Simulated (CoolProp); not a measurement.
A single-stage vapour-compression cycle with the fluid: evaporating at 328.15 K (dew point), condensing at 354.15 K (bubble point), superheat 0 K, subcooling 2 K, compressor efficiency 0.85, no pressure losses. The same conditions are run with several fluids, on thermodynamics alone (safety and materials aside).

Model: reference Helmholtz-energy equation of state of each fluid (n-perfluorobutane: Gao 2022; R152A: Outcalt 1996; dimethyl carbonate: Zhou 2011; CF3OCH3 (HFE-143m): Akasaka 2012; R236FA: Pan 2012; dimethyl ether: Wu 2011), in CoolProp.

```json
[
 {"fluid": "n-perfluorobutane", "cooling COP": "7.46", "pressure ratio": "1.86", "discharge temperature (K)": "354.2", "refrigerating effect (kJ/kg)": "45.3", "volumetric capacity (kJ/m³)": "3080"},
 {"fluid": "R152A", "cooling COP": "8.70", "pressure ratio": "1.80", "discharge temperature (K)": "362.2", "refrigerating effect (kJ/kg)": "187", "volumetric capacity (kJ/m³)": "7920"},
 {"fluid": "dimethyl carbonate", "cooling COP": "10.1", "pressure ratio": "2.62", "discharge temperature (K)": "356.3", "refrigerating effect (kJ/kg)": "354", "volumetric capacity (kJ/m³)": "338"},
 {"fluid": "CF3OCH3 (HFE-143m)", "cooling COP": "8.12", "pressure ratio": "1.78", "discharge temperature (K)": "357.1", "refrigerating effect (kJ/kg)": "106", "volumetric capacity (kJ/m³)": "6720"},
 {"fluid": "R236FA", "cooling COP": "8.66", "pressure ratio": "1.91", "discharge temperature (K)": "354.2", "refrigerating effect (kJ/kg)": "93.6", "volumetric capacity (kJ/m³)": "4220"},
 {"fluid": "dimethyl ether", "cooling COP": "8.99", "pressure ratio": "1.76", "discharge temperature (K)": "360.6", "refrigerating effect (kJ/kg)": "284", "volumetric capacity (kJ/m³)": "7720"}
]
```

The compression ends wet for: n-perfluorobutane; R236FA.
